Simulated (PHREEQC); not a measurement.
Solution (45 °C): 3.9 mmol/kgw Na2SiO3. Closed to the air; pH follows from the charge balance.

Model: ion-association model, wateq4f.dat, run in PHREEQC.

Q: Give the saturation index SI = log(IAP/K) of SiO2(a) (SiO2), Chalcedony (SiO2), before anything precipitates. Which could form?

A: SiO2(a) -1.31; Chalcedony -0.54. All of them are undersaturated. (pH 10.96.)

Constants without temperature data keep their 25 °C values here.
